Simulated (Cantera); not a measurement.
Cantera with NASA thermochemical tables; ideal gases at 1 bar, condensed phases pure. Values are per mole of reaction as written; species without (g) are pure solids or liquids, kept so even where they would boil at 1 bar.

Q: Between 625 and 1225 K, where is each reaction favourable under standard conditions?
- 6 KOH → 3 H2O(g) + O3(g) + 6 K

A: 
- 6 KOH → 3 H2O(g) + O3(g) + 6 K: ΔG° is 1524 kJ at 625 K and 1232 kJ at 1225 K; it stays positive (K < 1). ΔH° is 1770 kJ and ΔS° 439 J/K at 1225 K.
